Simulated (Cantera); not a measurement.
Source: NASA polynomial tables (part measured, part estimated), evaluated in Cantera. Values are per mole of reaction as written; species without (g) are pure solids or liquids, kept so even where they would boil at 1 bar.

CH₄(g) + 3 CuF₂ = CHF₃(g) + 3 HF(g) + 3 Cu

```tsv
T (K)	ΔH° (kJ)	ΔS° (J/K)	ΔG° (kJ)	log10 K	condensed phases
300	?	?	?	?	CuF₂(s), Cu(s)
1675	-49.5	232.4	-438.8	13.68	CuF₂(l), Cu(l)
1700	?	?	?	?	CuF₂(l), Cu(l)
1725	?	?	?	?	CuF₂(l), Cu(l)
1750	-56.9	228.1	-456.0	13.61	CuF₂(l), Cu(l)
1775	-59.4	226.7	-461.7	13.59	CuF₂(l), Cu(l)
1800	?	?	?	?	CuF₂(l), Cu(l)
1825	-64.3	223.9	-473.0	13.54	CuF₂(l), Cu(l)
```

Task: Fill in the missing entries.

Result: 
- 300, ΔH° (kJ): 180.4
- 300, ΔS° (J/K): 461.7
- 300, ΔG° (kJ): 41.9
- 300, log10 K: -7.29
- 1700, ΔH° (kJ): -52.0
- 1700, ΔS° (J/K): 230.9
- 1700, ΔG° (kJ): -444.6
- 1700, log10 K: 13.66
- 1725, ΔH° (kJ): -54.4
- 1725, ΔS° (J/K): 229.5
- 1725, ΔG° (kJ): -450.3
- 1725, log10 K: 13.64
- 1800, ΔH° (kJ): -61.8
- 1800, ΔS° (J/K): 225.3
- 1800, ΔG° (kJ): -467.4
- 1800, log10 K: 13.56
